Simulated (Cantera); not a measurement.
A Cantera script and what it prints.

```python
import numpy as np
import cantera as ct

gas_names = """
    N CO2 NO2
""".split()
cond_names = """
    MgCO3(s) Mg(cr) Mg(L)
""".split()


# ... load() reads the species with a 1 bar reference pressure and builds the phases ...
species = {s.name: s for s in load("nasa_gas.yaml", gas_names) + load("nasa_condensed.yaml", cond_names)}
# Each term lists the table entries of one substance; the one whose range holds T is used.
reactions = {
    'N(g) + 2 MgCO3 = 2 Mg + 2 CO2(g) + NO2(g)':
        [(-1, ['N']), (-2, ['MgCO3(s)']), (2, ['Mg(cr)', 'Mg(L)']), (2, ['CO2']), (1, ['NO2'])],
}


def pick(names, T):
    return next(species[n] for n in names if species[n].thermo.min_temp <= T <= species[n].thermo.max_temp)


results = []
for label, terms in reactions.items():
    print(label)
    print("     T/K   dH/kJ  dS/(J/K)   dG/kJ   log10 K")
    for T in [373, 448, 523, 598, 673, 748]:
        used = [(nu, pick(names, T)) for nu, names in terms]
        dH = sum(nu * s.thermo.h(T) for nu, s in used) / 1e6
        dS = sum(nu * s.thermo.s(T) for nu, s in used) / 1e3
        dG = dH - T * dS / 1e3
        logK = -dG * 1e6 / (ct.gas_constant * T * np.log(10))
        results.append((label, T, dH, dS, dG, logK, [s.name for _, s in used]))
        print(f"{T:8g} {dH:8.1f} {dS:8.1f} {dG:8.1f} {logK:8.2f}")
```

It prints:

```
N(g) + 2 MgCO3 = 2 Mg + 2 CO2(g) + NO2(g)
     T/K   dH/kJ  dS/(J/K)   dG/kJ   log10 K
     373    996.6    444.0    831.0  -116.37
     448    994.7    439.3    797.9   -93.03
     523    992.2    434.2    765.1   -76.42
     598    989.4    429.1    732.8   -64.01
     673    986.1    424.0    700.8   -54.39
     748    982.6    419.0    669.2   -46.73
```

Source: NASA polynomial tables (part measured, part estimated), evaluated in Cantera. Condensed species are held in their standard states even where they would react or evaporate.
